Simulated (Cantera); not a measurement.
# Adiabatic ignition

An adiabatic, constant-pressure homogeneous reactor starts with 2.68 % C₂H₄, 8.12 % O₂, 89.2 % N₂, equivalence ratio 0.99, at 1475 K and 160000 Pa.

Model: GRI-Mech 3.0 (53 species, 325 reactions), integrated in Cantera. GRI-Mech 3.0 was tuned for natural gas; its chemistry of ethylene as a main component is partial and can be far from experiment.

| t (s) | T (K) | x C₂H₄ | x O₂ | x CH₄ | x N₂O | x C₂H₆ | x H₂ | x NO |
|---|---|---|---|---|---|---|---|---|
| 1.00e-6 | 1475 | 0.0268 | 0.0812 | <1e-12 | <1e-12 | <1e-12 | 2.15e-7 | <1e-12 |
| 3.63e-6 | 1475 | 0.0268 | 0.0812 | 2.35e-11 | <1e-12 | <1e-12 | 7.84e-7 | <1e-12 |
| 1.32e-5 | 1475 | 0.0268 | 0.0812 | 4.70e-9 | <1e-12 | 3.22e-12 | 3.10e-6 | <1e-12 |
| 4.79e-5 | 1760 | 0.00304 | 0.0460 | 0.000494 | 2.73e-8 | 8.48e-6 | 0.0133 | 8.92e-7 |
| 0.000174 | 2083 | <1e-12 | 0.0132 | <1e-12 | 1.81e-7 | <1e-12 | 0.00603 | 5.46e-5 |
| 0.000632 | 2229 | <1e-12 | 0.00900 | <1e-12 | 2.09e-7 | <1e-12 | 0.00352 | 0.000136 |
| 0.00230 | 2309 | <1e-12 | 0.00576 | <1e-12 | 2.01e-7 | <1e-12 | 0.00196 | 0.000286 |
| 0.00835 | 2332 | <1e-12 | 0.00455 | <1e-12 | 1.79e-7 | <1e-12 | 0.00151 | 0.000578 |
| 0.0303 | 2330 | <1e-12 | 0.00425 | <1e-12 | 1.77e-7 | <1e-12 | 0.00152 | 0.00129 |
| 0.110 | 2327 | <1e-12 | 0.00390 | <1e-12 | 1.77e-7 | <1e-12 | 0.00156 | 0.00222 |
| 0.400 | 2326 | <1e-12 | 0.00384 | <1e-12 | 1.77e-7 | <1e-12 | 0.00156 | 0.00238 |
x: mole fraction; the columns are a selection and need not sum to one.

```json
{
  "time_of_steepest_temperature_rise": "49.5 µs",
  "temperature at 0.400 s": "2326 K",
  "equilibrium_temperature": "2326 K",
  "x(C₂H₄) at 0.400 s": "<1e-12 (gas-phase equilibrium <1e-12)",
  "x(O₂) at 0.400 s": "0.00384 (gas-phase equilibrium 0.00384)",
  "x(CH₄) at 0.400 s": "<1e-12 (gas-phase equilibrium <1e-12)"
}
```
